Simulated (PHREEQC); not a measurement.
Dissolve 0.032 mol KHCO3, 0.086 mol K2HPO4, 0.00054 mol NaCl and 0.0017 mol (NH4)2SO4 per kg of water at 25 °C. Closed to the air; pH follows from the charge balance.

Equilibrium calculation in PHREEQC: ion-association model, wateq4f.dat.

This is a speciation only: nothing precipitates in the calculation.

**Question.** Estimate the pH.

**Answer.** pH 8.49.

**Question.** In which forms is Na present?

**Answer.** Na+ 95 %, NaHPO4- 3.8 %, NaHCO3 0.8 %, NaCO3- 0.6 % of the Na.

H3PO4, which wateq4f.dat lacks, is added to it with the constant of phreeqc.dat.
